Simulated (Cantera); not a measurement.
## Premixed flame

A freely propagating, adiabatic, planar premixed flame of 5.32 % C2H6, 16.9 % O2, 77.7 % N2, unburnt at 300 K and 100.0 Torr; mixture-averaged transport, grid criteria slope 0.08 and curve 0.16, no radiation.

Detailed kinetics in Cantera: GRI-Mech 3.0 (53 species, 325 reactions). Burning velocities carry a grid error of a few per cent, more on coarse grids.

```tsv
z (mm)	T (K)	u (m/s)	x C2H6	x O2	x H	x N2O	x O	x OH
-8.12	300	0.427	0.0532	0.169	<1e-8	<1e-8	<1e-8	<1e-8
-5.42	301	0.429	0.0531	0.169	<1e-8	<1e-8	<1e-8	<1e-8
-4.06	306	0.437	0.0530	0.168	<1e-8	<1e-8	<1e-8	<1e-8
-2.71	363	0.523	0.0519	0.163	2.84e-8	<1e-8	<1e-8	2.67e-8
-1.35	798	1.18	0.0382	0.129	3.15e-5	<1e-8	7.84e-7	1.28e-5
-0.677	1213	1.83	0.0180	0.0905	0.000427	<1e-8	2.40e-5	0.000118
0	1581	2.43	0.00141	0.0483	0.00343	<1e-8	0.000483	0.00129
0.677	1716	2.64	5.51e-6	0.0243	0.00804	<1e-8	0.00220	0.00379
1.35	1743	2.67	<1e-8	0.0156	0.0107	<1e-8	0.00307	0.00502
2.71	1764	2.69	<1e-8	0.0112	0.0120	<1e-8	0.00319	0.00548
5.42	1786	2.71	<1e-8	0.00967	0.0117	<1e-8	0.00295	0.00549
10.8	1816	2.75	<1e-8	0.00870	0.0103	<1e-8	0.00257	0.00537
21.7	1857	2.80	<1e-8	0.00744	0.00822	<1e-8	0.00204	0.00509
```
x: mole fraction of selected species; z is measured from the peak of heat release.

| Quantity | Result |
|---|---|
| laminar burning velocity | 42.7 cm/s |
| thermal thickness | 2.71 mm |
| peak x(H) | 0.0121 |
| peak x(O) | 0.00321 |
| peak x(OH) | 0.00551 |
| grid points | 157 |
